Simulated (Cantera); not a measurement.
Source: NASA polynomial tables (part measured, part estimated), evaluated in Cantera. Values are per mole of reaction as written; species without (g) are pure solids or liquids, kept so even where they would boil at 1 bar.

4 CHCl3(g) + 4 Fe → C2H4(g) + 2 C + 2 Fe2Cl6(g), with ΔH° = -844.5 kJ and ΔS° = 13.0 J/K at 300 K.

Task: How far is the shortcut ΔG° ≈ ΔH°(300 K) − T·ΔS°(300 K) from the full temperature-dependent value at 350, 500, 650, 800, 950, 1100 K?

Result: 
```
T (K)  shortcut (kJ)  full (kJ)  difference (kJ)  difference in log10 K
-----  -------------  ---------  ---------------  ---------------------
350           -849.1     -849.2              0.2                  -0.02
500           -851.0     -852.8              1.8                  -0.19
650           -853.0     -856.9              3.9                  -0.32
800           -854.9     -860.6              5.7                  -0.37
950           -856.9     -863.6              6.7                  -0.37
1100          -858.8     -864.6              5.8                  -0.28
```
The shortcut ignores the heat-capacity change of the reaction.
